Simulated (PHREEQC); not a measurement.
Solution A (0.014 mol HF, 0.00016 mol (CH3)4NF and 0.028 mol (NH4)2SiF6 per kg of water) is mixed with solution B (0.0048 mol/kgw H2SeO3 and 8.8e-05 mol/kgw H3PO4) at 20 °C; shares are by mass of water, 1 kg in all. No oxygen is let in. CO2 from the air is kept out. Only these solids could form: SiO2(a).

The numbers come from PHREEQC with the ion-association model, wateq4f.dat.

| share of solution B | pH | H2SeO3 (mol/kgw) | HSeO3- (mol/kgw) |
|---|---|---|---|
| 0 | 2.55 | 0 | 0 |
| 0.1 | ___ | 0.000262 | 0.000218 |
| 0.2 | 2.57 | 0.000522 | 0.000438 |
| 0.3 | ___ | 0.000779 | 0.000661 |
| 0.4 | ___ | 0.00103 | 0.000886 |
| 0.5 | 2.60 | 0.00129 | 0.00111 |
| 0.6 | 2.61 | 0.00153 | 0.00135 |
| 0.7 | 2.63 | 0.00178 | 0.00158 |
| 0.8 | 2.64 | 0.00202 | 0.00182 |
| 0.9 | 2.66 | 0.00226 | 0.00206 |
| 1 | 2.66 | 0.00258 | 0.00222 |

**Question.** Fill in the missing entries.

**Answer.** 
- 0.1, pH: 2.56
- 0.3, pH: 2.58
- 0.4, pH: 2.59

Species that the database lacks are ignored. (CH3)4N+ isn't in the database: it is added as a free cation with an ion size of 4 Å. H3PO4, which wateq4f.dat lacks, is added to it with the constant of phreeqc.dat. SiF6-2 is the database's only silicon fluoride.
